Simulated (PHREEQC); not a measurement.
Part of a PHREEQC output (ion-association model, phreeqc.dat) (species under 1e-09 mol/kgw left out):

```
Initial solution 1.

-----------------------------Solution composition------------------------------

	Elements           Molality       Moles

	Cl                6.200e-02   6.200e-02
	Cu(2)             3.200e-03   3.200e-03
	N(5)              6.400e-03   6.400e-03
	Na                7.000e-03   7.000e-03

----------------------------Description of solution----------------------------

                                       pH  =   1.343      Charge balance
                                       pe  =   4.000
    Specific Conductance (µS/cm,  80°C)  = 52416
                        Density (g/cm³)  =   0.97355
                               Volume (L)  =   1.03026
                        Activity of water  =   0.998
                 Ionic strength (mol/kgw)  =   6.901e-02
                       Mass of water (kg)  =   1.000e+00
                 Total alkalinity (eq/kg)  =  -5.500e-02
                       Temperature (°C)  =  80.00
                  Electrical balance (eq)  =   1.874e-16
 Percent error, 100*(Cat-|An|)/(Cat+|An|)  =   0.00
                               Iterations  =   8
                                  Total H  = 1.110674e+02
                                  Total O  = 5.552542e+01

----------------------------Distribution of species----------------------------

                                               Log       Log       Log    mole V
   Species          Molality    Activity  Molality  Activity     Gamma  cm³/mol

   H+              5.500e-02   4.539e-02    -1.260    -1.343    -0.083      0.00
   H2O             5.551e+01   9.978e-01     1.744    -0.001     0.000     18.54
Cl            6.200e-02
   Cl-             6.069e-02   4.686e-02    -1.217    -1.329    -0.112     17.71
   CuCl+           1.236e-03   9.577e-04    -2.908    -3.019    -0.111     -6.89
   CuCl2           3.919e-05   3.982e-05    -4.407    -4.400     0.007     66.66
   CuCl3-          1.945e-08   1.507e-08    -7.711    -7.822    -0.111     (0)
Cu(2)         3.200e-03
   Cu+2            1.925e-03   7.816e-04    -2.716    -3.107    -0.391    -27.41
   CuCl+           1.236e-03   9.577e-04    -2.908    -3.019    -0.111     -6.89
   CuCl2           3.919e-05   3.982e-05    -4.407    -4.400     0.007     66.66
   CuCl3-          1.945e-08   1.507e-08    -7.711    -7.822    -0.111     (0)
N(5)          6.400e-03
   NO3-            6.400e-03   4.872e-03    -2.194    -2.312    -0.118     32.44
Na            7.000e-03
   Na+             7.000e-03   5.503e-03    -2.155    -2.259    -0.104      0.39

------------------------------Saturation indices-------------------------------

  Phase               SI** log IAP   log K(353 K,   1 atm)

  H2(g)           -10.91    -14.04   -3.13  H2
  H2O(g)           -0.33     -0.00    0.33  H2O
  Halite           -5.20     -3.59    1.61  NaCl
  O2(g)           -46.22    -49.32   -3.11  O2

**For a gas, SI = log10(fugacity). Fugacity = pressure * phi / 1 atm.
  For ideal gases, phi = 1.
```

Task: What share of the Cl does its main species hold, and what mean charge does dissolved Cl carry?

Result: Cl- holds 98 % of the Cl; over all its species the charge per Cl is -0.96.

Precipitation was switched off in this run. Complexes and solids missing from the database can't appear. Away from 25 °C the constants follow the database's enthalpies or fits; those with neither stay at their 25 °C values. Rows of some solids may be left out of the saturation table. The pe isn't typed and stays at its default of 4, so the indices of metals, sulfur and redox gases mean little. Solids whose constants lack an enthalpy keep their 25 °C log K in the table.
